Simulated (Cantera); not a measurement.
Input (Python, Cantera) and output of one run.

```python
import numpy as np
import cantera as ct

gas_names = """
    C CCL CCL2 CCL3 CCL4 CH CHCL CHCL3 CH2 CH2CL2 CH3 CH3CL CH4 C2 C2CL2 C2CL4 C2CL6 C2H C2HCL
    C2H2,acetylene C2H2,vinylidene C2H3,vinyl C2H4 C2H5 C2H6 C3 C3H3,propargyl C3H4,allene C3H4,propyne
    C3H4,cyclo- C3H5,allyl C3H6,propylene C3H6,cyclo- C3H7,n-propyl C3H7,i-propyl C3H8 C4 C4H2
    C4H4,1,3-cyclo- C4H6,butadiene C4H6,2-butyne C4H6,cyclo- C4H8,1-butene C4H8,cis2-buten
    C4H8,tr2-butene C4H8,isobutene C4H8,cyclo- C4H9,n-butyl C4H9,i-butyl C4H9,s-butyl C4H9,t-butyl
    C4H10,isobutane C4H10,n-butane C5 C5H6,1,3cyclo- C5H8,cyclo- C5H10,1-pentene C5H10,cyclo-
    C5H11,pentyl C5H11,t-pentyl C5H12,n-pentane C5H12,i-pentane CH3C(CH3)2CH3 C6H2 C6H5,phenyl C6H6
    C6H10,cyclo- C6H12,1-hexene C6H12,cyclo- C6H13,n-hexyl C7H7,benzyl C7H8 C7H14,1-heptene
    C7H15,n-heptyl C7H16,n-heptane C8H8,styrene C8H10,ethylbenz C8H16,1-octene C8H17,n-octyl
    C8H18,isooctane C8H18,n-octane C9H19,n-nonyl C10H8,naphthale C10H21,n-decyl C12H9,o-bipheny
    C12H10,bipheny CL CL2 H HCL H2 Si SiC SiC2 SiC4H12 SiCL SiCL2 SiCL3 SiCL4 SiH SiHCL3 SiH2 SiH2CL2
    SiH3 SiH3CL SiH4 Si2 Si2C Si3
""".split()
cond_names = """
    C(gr) C6H6(L) C7H8(L) C8H18(L),n-octa Si(cr) Si(L) SiC(b)
""".split()


def load(file, names, dense=False):
    # The tables refer to 1 bar. Condensed volumes are neglected.
    table = {s.name: s for s in ct.Species.list_from_file(file)}
    out = []
    for n in names:
        d = dict(table[n].input_data)
        d["thermo"] = dict(d["thermo"], **{"reference-pressure": 1e5})
        if dense:
            d["equation-of-state"] = {"model": "constant-volume", "density": "1e6 g/cm^3"}
        out.append(ct.Species.from_dict(d))
    return out


gas = ct.Solution(thermo="ideal-gas", species=load("nasa_gas.yaml", gas_names))
cond = {s.name: ct.Solution(thermo="fixed-stoichiometry", species=[s], name=s.name)
        for s in load("nasa_condensed.yaml", cond_names, dense=True)}
atoms = {
    'SiH2Cl2': {'Si': 1, 'H': 2, 'CL': 2},
    'CH4': {'C': 1, 'H': 4},
    'H2': {'H': 2},
    'HCl': {'H': 1, 'CL': 1},
}
top_T = {'C(gr)': 4500, 'SiC(b)': 3050}  # K; cautious upper limits of use, not melting points


def equilibrate(T, P, feed):
    n = {}
    for name, mol in feed.items():
        for a, k in atoms[name].items():
            n[a] = n.get(a, 0.0) + k * mol
    gas.TPX = T, P, n
    mass = sum(n.values()) * gas.mean_molecular_weight
    gas.equilibrate("TP")
    valid = [c for c in cond.values() if c.min_temp <= T <= top_T.get(c.name, c.max_temp)]
    mix = ct.Mixture([(gas, mass / gas.mean_molecular_weight)] + [(c, 0.0) for c in valid])
    mix.T, mix.P = T, P
    mix.equilibrate("TP", solver="vcs", rtol=1e-11, max_steps=5000)
    return mix


results = []
feed = {'SiH2Cl2': 1, 'CH4': 0.59, 'H2': 9.9, 'HCl': 0.067}  # mol
T = 1573  # K
for P in [100, 270, 720, 1900, 5200, 14000, 37000, 100000]:
    mix = equilibrate(T, P, feed)
    results.append((T, P, feed, dict(zip(mix.species_names, mix.species_moles))))

top = {s: max(r[3][s] / sum(r[3][g] for g in gas_names) for r in results) for s in gas_names}
cols = sorted((s for s in top if top[s] > 0.0001), key=lambda s: -top[s])[:7]
seen = [c for c in cond_names if any(r[3].get(c, 0) > 1e-12 for r in results)]
print("log10 of partial pressures in bar; condensed amounts in mol")
print(f"{'P/Pa':>10s}" + "".join(f"{s[:9]:>10s}" for s in cols + seen))
for T, P, feed, n in results:
    ng = sum(n[g] for g in gas_names)
    print(f"{P:10.4g}" + "".join(f"{np.log10(max(n[s] / ng * P / 1e5, 1e-99)):10.3f}" for s in cols)
          + "".join(f"{n.get(c, 0):10.4g}" for c in seen))
```

Output:

```
log10 of partial pressures in bar; condensed amounts in mol
      P/Pa        H2       HCL     SiCL2     SiCL3    SiHCL3     SiCL4         H    SiC(b)
       100    -3.059    -4.024    -4.510    -6.802    -8.587    -8.674    -5.920      0.59
       270    -2.627    -3.593    -4.079    -6.156    -7.726    -7.814    -5.705      0.59
       720    -2.201    -3.168    -3.656    -5.521    -6.877    -6.966    -5.491      0.59
      1900    -1.780    -2.748    -3.238    -4.894    -6.039    -6.130    -5.281      0.59
      5200    -1.342    -2.313    -2.809    -4.249    -5.175    -5.269    -5.062      0.59
   1.4e+04    -0.911    -1.888    -2.394    -3.624    -4.335    -4.434    -4.846      0.59
   3.7e+04    -0.488    -1.475    -1.998    -3.027    -3.527    -3.636    -4.635    0.5899
     1e+05    -0.055    -1.060    -1.618    -2.448    -2.731    -2.858    -4.418    0.5898
```

Cantera equilibrium calculation (NASA polynomials, part measured and part estimated; ideal gas, pure solids and liquids). The tables' values for SiCl3, SiCl are old estimates; treat these amounts as uncertain.
